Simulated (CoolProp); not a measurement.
A single-stage vapour-compression cycle with R1234yf: evaporating at 278.15 K (dew point), condensing at 301.15 K (bubble point), superheat 10 K, subcooling 2 K, compressor efficiency 0.6, no pressure losses. Each further row changes one setting.

The numbers come from the reference Helmholtz-energy equation of state, Lemmon 2022 in CoolProp.

| case | cooling COP | pressure ratio | discharge temperature (K) | refrigerating effect (kJ/kg) | volumetric capacity (kJ/m³) |
|---|---|---|---|---|---|
| as stated | 6.49 | 1.99 | 317.4 | 141 | 2780 |
| evaporating temperature 283.15 K | 8.64 | ? | ? | ? | 3320 |
| condensing temperature 296.15 K | 8.54 | ? | 311.3 | 148 | 2920 |
| subcooling 7 K | 6.81 | 1.99 | 317.4 | 148 | 2920 |
| superheat 20 K | ? | 1.99 | 327.5 | 151 | ? |
| compressor efficiency 0.5 | 5.41 | 1.99 | 321.5 | 141 | 2780 |

Complete the blanks.


- evaporating temperature 283.15 K, pressure ratio: 1.70
- evaporating temperature 283.15 K, discharge temperature (K): 315.8
- evaporating temperature 283.15 K, refrigerating effect (kJ/kg): 145
- condensing temperature 296.15 K, pressure ratio: 1.73
- superheat 20 K, cooling COP: 6.59
- superheat 20 K, volumetric capacity (kJ/m³): 2830
